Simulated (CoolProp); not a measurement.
A single-stage vapour-compression cycle with diethyl ether: evaporating at 319.15 K (dew point), condensing at 374.15 K (bubble point), superheat 0 K, subcooling 2 K, compressor efficiency 0.65, no pressure losses. Each further row changes one setting.

Computed with CoolProp (reference Helmholtz-energy equation of state, Thol 2014).

| case | cooling COP | pressure ratio | discharge temperature (K) | refrigerating effect (kJ/kg) | volumetric capacity (kJ/m³) |
|---|---|---|---|---|---|
| as stated | 2.80 | 4.46 | 374.1 | 214 | 953 |
| evaporating temperature 324.15 K | 3.23 | 3.80 | 374.1 | 221 | 1150 |
| condensing temperature 369.15 K | 3.21 | 3.97 | 369.2 | 227 | 1010 |
| subcooling 7 K | 2.97 | 4.46 | 374.1 | 227 | 1010 |
| superheat 10 K | 2.87 | 4.46 | 382.2 | 232 | 995 |
| compressor efficiency 0.55 | 2.37 | 4.46 | 378.2 | 214 | 953 |

The compression ends wet for: as stated; evaporating temperature 324.15 K; condensing temperature 369.15 K; subcooling 7 K.
